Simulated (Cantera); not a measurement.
A Cantera script and what it prints.

```python
import numpy as np
import cantera as ct

gas_names = """
    C CN CO CO2 C2 CCN CNC C2N2 C2O C3 C3O2 C4 C4N2 C5 Cu CuO Cu2 N NCO NO NO2 NO3 N2 N2O O O2 O3
""".split()
cond_names = """
    C(gr) Cu(cr) Cu(L) CuO(s) Cu2O(s) Cu2O(L)
""".split()


# ... load() reads the species with a 1 bar reference pressure and builds the phases ...
atoms = {
    'Cu2O': {'Cu': 2, 'O': 1},
    'CO': {'C': 1, 'O': 1},
    'N2': {'N': 2},
    'C': {'C': 1},
}
top_T = {'C(gr)': 4500, 'CuO(s)': 1390}  # K; cautious upper limits of use, not melting points


# ... equilibrate(T, P, feed) seeds the gas with the atoms and calls Mixture.equilibrate('TP', solver="vcs", rtol=1e-11, max_steps=5000) ...
results = []
feed = {'Cu2O': 1, 'CO': 14, 'N2': 3.1, 'C': 0.47}  # mol
P = 10000  # Pa
for T in [1350, 1450, 1550, 1650, 1750, 1850, 1950, 2050, 2150, 2250, 2350, 2450, 2550]:
    mix = equilibrate(T, P, feed)
    results.append((T, P, feed, dict(zip(mix.species_names, mix.species_moles))))

top = {s: max(r[3][s] / sum(r[3][g] for g in gas_names) for r in results) for s in gas_names}
cols = sorted((s for s in top if top[s] > 0.0001), key=lambda s: -top[s])[:7]
seen = [c for c in cond_names if any(r[3].get(c, 0) > 1e-12 for r in results)]
print("log10 of partial pressures in bar; condensed amounts in mol")
print(f"{'T/K':>10s}" + "".join(f"{s[:9]:>10s}" for s in cols + seen))
for T, P, feed, n in results:
    ng = sum(n[g] for g in gas_names)
    print(f"{T:10.4g}" + "".join(f"{np.log10(max(n[s] / ng * P / 1e5, 1e-99)):10.3f}" for s in cols)
          + "".join(f"{n.get(c, 0):10.4g}" for c in seen))
```

It prints:

```
log10 of partial pressures in bar; condensed amounts in mol
       T/K        CO        N2        Cu       CO2       Cu2         O        NO    Cu(cr)     Cu(L)
      1350    -1.101    -1.753    -6.310    -2.520   -10.193   -14.191   -11.569         2         0
      1450    -1.101    -1.753    -5.464    -2.521    -9.016   -12.764   -10.575         0     1.999
      1550    -1.101    -1.753    -4.731    -2.521    -8.003   -11.522    -9.711         0     1.997
      1650    -1.101    -1.754    -4.090    -2.521    -7.118   -10.430    -8.952         0     1.986
      1750    -1.102    -1.755    -3.525    -2.522    -6.339    -9.464    -8.282         0     1.947
      1850    -1.105    -1.758    -3.022    -2.525    -5.649    -8.603    -7.686         0     1.831
      1950    -1.112    -1.765    -2.573    -2.532    -5.033    -7.830    -7.154         0     1.514
      2050    -1.131    -1.784    -2.169    -2.551    -4.481    -7.134    -6.681         0    0.7106
      2150    -1.147    -1.800    -1.994    -2.567    -4.363    -6.502    -6.252         0         0
      2250    -1.147    -1.800    -1.993    -2.568    -4.573    -5.928    -5.854         0         0
      2350    -1.147    -1.800    -1.992    -2.569    -4.766    -5.403    -5.492         0         0
      2450    -1.147    -1.800    -1.992    -2.571    -4.945    -4.923    -5.161         0         0
      2550    -1.147    -1.801    -1.991    -2.576    -5.111    -4.484    -4.860         0         0
```

Equilibrium computed with Cantera from the NASA thermochemical tables; the gas is ideal and each condensed phase is pure.
